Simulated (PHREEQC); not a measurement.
Predominance of Ag at 40 °C: total Ag 1e-08 mol/kgw, in an inert sodium salt; pH is set by adding NaOH or an inert acid, and the ionic strength runs from 0.10 to 0.56 mol/kgw over the map. No CO2 enters from the air. The second axis is pe, inside the stability field of water, with full redox equilibrium. The run lets Ag2O, AgMetal precipitate or redissolve, and no other solid.  Each point names the form that holds most of the Ag.

Equilibrium calculation in PHREEQC: ion-association model, wateq4f.dat.

### Question
Which form predominates at each of these points? (1) pH 12, pe -4 (Eh -0.25 V); (2) pH 7, pe 9.5 (Eh 0.59 V); (3) pH 8, pe 0.5 (Eh 0.03 V); (4) pH 8, pe 8 (Eh 0.50 V).

### Answer
(1) AgMetal (solid); (2) Ag+; (3) AgMetal (solid); (4) Ag+.

Phases and species missing from the database can't appear, and slow reactions may keep a real system off this map. Constants without temperature data keep their 25 °C values here.
